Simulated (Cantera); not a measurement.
An adiabatic, constant-volume homogeneous reactor starts with CH₄ : C₂H₆ : O₂ : N₂ = 1 : 0.031 : 1.92 : 7.21 (molar parts), equivalence ratio 1.1, at 1075 K and 0.540 bar. Integrator tolerance rtol = 1e-08.

Model: GRI-Mech 3.0 (53 species, 325 reactions), integrated in Cantera.

```tsv
quantity	before	after
time of steepest temperature rise	0.192 s	not reached
temperature at 0.400 s	2766 K	1006 K
equilibrium temperature	2766 K	2748 K
x(CH₄) at 0.400 s	<1e-12 (gas-phase equilibrium <1e-12)	0.0977 (gas-phase equilibrium <1e-12)
x(C₂H₆) at 0.400 s	<1e-12 (gas-phase equilibrium <1e-12)	0.00295 (gas-phase equilibrium <1e-12)
x(O₂) at 0.400 s	0.0114 (gas-phase equilibrium 0.0114)	0.188 (gas-phase equilibrium 0.0105)
x(CH₂O) at 0.400 s	6.95e-10 (gas-phase equilibrium 6.95e-10)	0.000412 (gas-phase equilibrium 6.82e-10)
x(H₂O) at 0.400 s	0.159 (gas-phase equilibrium 0.159)	0.000742 (gas-phase equilibrium 0.161)
x(H₂O₂) at 0.400 s	2.43e-7 (gas-phase equilibrium 2.43e-7)	4.32e-6 (gas-phase equilibrium 2.37e-7)
x(HO₂) at 0.400 s	4.17e-6 (gas-phase equilibrium 4.17e-6)	3.55e-6 (gas-phase equilibrium 3.87e-6)
```

Problem. Name the change that produced these shifts.
(A) initial temperature 1075 to 1000 K
(B) pressure from 0.540 bar to 5.00 bar
(C) pressure from 0.540 bar to 1.50 bar
(D) initial temperature 1075 to 1750 K

Solution. A, initial temperature 1075 to 1000 K
